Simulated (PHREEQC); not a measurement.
Part of a PHREEQC output (ion-association model, wateq4f.dat) (species under 1e-09 mol/kgw left out):

```
Initial solution 1.

-----------------------------Solution composition------------------------------

	Elements           Molality       Moles

	B                 2.100e-03   2.100e-03
	Cl                7.900e-02   7.900e-02
	F                 1.840e-02   1.840e-02
	N(-3)             5.200e-01   5.200e-01
	S(6)              2.600e-01   2.600e-01

----------------------------Description of solution----------------------------

                                       pH  =   1.702      Charge balance
                                       pe  =   4.000
                        Activity of water  =   0.987
                 Ionic strength (mol/kgw)  =   5.318e-01
                       Mass of water (kg)  =   1.000e+00
                 Total alkalinity (eq/kg)  =  -9.740e-02
                       Temperature (°C)  =  25.00
                  Electrical balance (eq)  =   2.776e-17
 Percent error, 100*(Cat-|An|)/(Cat+|An|)  =   0.00
                               Iterations  =  14
                                  Total H  = 1.131840e+02
                                  Total O  = 5.654644e+01

----------------------------Distribution of species----------------------------

                                               Log       Log       Log    mole V
   Species          Molality    Activity  Molality  Activity     Gamma  cm³/mol

   H+              2.606e-02   1.987e-02    -1.584    -1.702    -0.118      0.00
   H2O             5.551e+01   9.866e-01     1.744    -0.006     0.000     18.07
B             2.100e-03
   BF4-            1.977e-03   1.157e-03    -2.704    -2.937    -0.233     (0)
   BF3OH-          6.925e-05   4.053e-05    -4.160    -4.392    -0.233     (0)
   H3BO3           4.489e-05   5.074e-05    -4.348    -4.295     0.053     (0)
   BF2(OH)2-       9.014e-06   5.276e-06    -5.045    -5.278    -0.233     (0)
   BF(OH)3-        1.201e-08   7.027e-09    -7.921    -8.153    -0.233     (0)
Cl            7.900e-02
   Cl-             7.900e-02   5.050e-02    -1.102    -1.297    -0.194     (0)
F             1.840e-02
   HF              9.173e-03   1.037e-02    -2.037    -1.984     0.053     (0)
   BF4-            1.977e-03   1.157e-03    -2.704    -2.937    -0.233     (0)
   F-              5.543e-04   3.479e-04    -3.256    -3.459    -0.202     (0)
   H2F2            2.478e-04   2.801e-04    -3.606    -3.553     0.053     (0)
   BF3OH-          6.925e-05   4.053e-05    -4.160    -4.392    -0.233     (0)
   HF2-            2.205e-05   1.384e-05    -4.657    -4.859    -0.202     (0)
   BF2(OH)2-       9.014e-06   5.276e-06    -5.045    -5.278    -0.233     (0)
   BF(OH)3-        1.201e-08   7.027e-09    -7.921    -8.153    -0.233     (0)
N(-3)         5.200e-01
   NH4+            4.106e-01   3.018e-01    -0.387    -0.520    -0.134     (0)
   NH4SO4-         1.094e-01   7.407e-02    -0.961    -1.130    -0.169     (0)
   NH3             8.656e-09   8.656e-09    -8.063    -8.063     0.000     (0)
S(6)          2.600e-01
   NH4SO4-         1.094e-01   7.407e-02    -0.961    -1.130    -0.169     (0)
   SO4-2           9.508e-02   1.905e-02    -1.022    -1.720    -0.698     (0)
   HSO4-           5.557e-02   3.680e-02    -1.255    -1.434    -0.179     (0)

------------------------------Saturation indices-------------------------------

  Phase               SI** log IAP   log K(298 K,   1 atm)

  H2(g)           -11.40    -14.55   -3.15  H2
  H2O(g)           -1.52     -0.01    1.51  H2O
  NH3(g)           -9.83     -8.06    1.77  NH3
  O2(g)           -60.39    -63.28   -2.89  O2

**For a gas, SI = log10(fugacity). Fugacity = pressure * phi / 1 atm.
  For ideal gases, phi = 1.
```

Question: What share of the S does its main species hold, and what mean charge does dissolved S carry?

Answer: NH4SO4- holds 42 % of the S; over all its species the charge per S is -1.37.

No solid was allowed to form. Real BF4- forms and hydrolyses slowly; the run takes it at equilibrium. Rows of some solids may be left out of the saturation table. The pe isn't typed and stays at its default of 4, so the indices of metals, sulfur and redox gases mean little.
